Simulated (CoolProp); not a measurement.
A single-stage vapour-compression cycle with R1234ze(E): evaporating at 246.15 K (dew point), condensing at 284.15 K (bubble point), superheat 2 K, subcooling 5 K, compressor efficiency 0.85, no pressure losses. Each further row changes one setting.

Model: reference Helmholtz-energy equation of state, Thol 2016, in CoolProp.

| case | cooling COP | pressure ratio | discharge temperature (K) | refrigerating effect (kJ/kg) | volumetric capacity (kJ/m³) |
|---|---|---|---|---|---|
| as stated | … | 4.53 | 292.7 | 159 | 639 |
| evaporating temperature 251.15 K | 5.84 | 3.60 | 291.3 | … | 810 |
| condensing temperature 279.15 K | … | 3.81 | 287.3 | 166 | 666 |
| subcooling 10 K | 5.07 | 4.53 | 292.7 | … | 666 |
| superheat 12 K | … | 4.53 | … | … | 643 |
| compressor efficiency 0.75 | 4.29 | 4.53 | 297.4 | 159 | 639 |

### Question
Fill in the missing entries.

### Answer

- as stated, cooling COP: 4.86
- evaporating temperature 251.15 K, refrigerating effect (kJ/kg): 162
- condensing temperature 279.15 K, cooling COP: 5.74
- subcooling 10 K, refrigerating effect (kJ/kg): 165
- superheat 12 K, cooling COP: 4.89
- superheat 12 K, discharge temperature (K): 303.1
- superheat 12 K, refrigerating effect (kJ/kg): 167
